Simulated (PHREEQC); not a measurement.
A PHREEQC input (ion-association model, wateq4f.dat):

```
SOLUTION 1
  temp 25
  units mg/L
  pH 6.01
  pe 10.4
  Na 0.416
  K 0.0745
  Ca 0.408
  Mg 0.0138
  Cl 0.683
  S(6) 0.359 as SO4
  Alkalinity 0.987 as HCO3
  Zn 0.0224
  Pb 0.155
  Ba 0.105
  B 0.000623
END
USE solution 1
EQUILIBRIUM_PHASES 1
  CO2(g) 2 10
END
```

The run finishes without an error or a warning.

Its last state differs from that of the intended input:

```csv
quantity,as run,intended
pH,2.92,5.17
ionic strength (mol/kgw),0.00129,6.71e-5
HCO3- (mol/kgw),0.00125,2.29e-5
PbHCO3+ (mol/kgw),3.42e-7,1.28e-8
CaSO4 (mol/kgw),4.93e-9,7.00e-9
CaHCO3+ (mol/kgw),1.37e-7,2.86e-9
SI of Barite (BaSO4),-1.76,-1.61
SI of Cerrusite (PbCO3),-3.66,-2.82
```

**Question.** One thing in the input isn't as intended. What explains the difference?

**Answer.** Several could match; the one computed here: The fault: the CO2 pressure typed with the wrong sign of its logarithm. The line should read `CO2(g) -2` where the input has `CO2(g) 2`.
